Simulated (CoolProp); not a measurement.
The fluid at 298.15 K and 1.06 MPa flows at 0.058 m/s in a round tube of 1 mm bore and 1.5 µm roughness, fully developed (64/Re and Nu = 3.66 if laminar; Colebrook and Gnielinski if turbulent). The same conditions are run with several fluids, on thermodynamics alone (safety and materials aside).

Computed with CoolProp (reference Helmholtz-energy equation of state of each fluid (R143a: Lemmon and Jacobsen 2000; sulfur hexafluoride: Guder 2009; nitrogen: Span 2000; methane: Setzmann 1991; CHF3 (R23): Penoncello 2003)).

```json
[
 {"fluid": "R143a", "Reynolds number": "229", "Darcy friction factor": "0.279", "pressure drop (Pa/m)": "21.2", "heat-transfer coefficient (W/(m² K))": "58.6", "mass flow (kg/h)": "0.00742"},
 {"fluid": "sulfur hexafluoride", "Reynolds number": "268", "Darcy friction factor": "0.239", "pressure drop (Pa/m)": "28.9", "heat-transfer coefficient (W/(m² K))": "50.0", "mass flow (kg/h)": "0.0118"},
 {"fluid": "nitrogen", "Reynolds number": "38.8", "Darcy friction factor": "1.65", "pressure drop (Pa/m)": "33.3", "heat-transfer coefficient (W/(m² K))": "95.8", "mass flow (kg/h)": "0.00197"},
 {"fluid": "methane", "Reynolds number": "35.8", "Darcy friction factor": "1.79", "pressure drop (Pa/m)": "21.0", "heat-transfer coefficient (W/(m² K))": "127", "mass flow (kg/h)": "0.00115"},
 {"fluid": "CHF3 (R23)", "Reynolds number": "126", "Darcy friction factor": "0.507", "pressure drop (Pa/m)": "27.9", "heat-transfer coefficient (W/(m² K))": "55.0", "mass flow (kg/h)": "0.00537"}
]
```

Transport values come from each fluid's own correlations; those of R143a are estimates that may be off by 10 % or more.
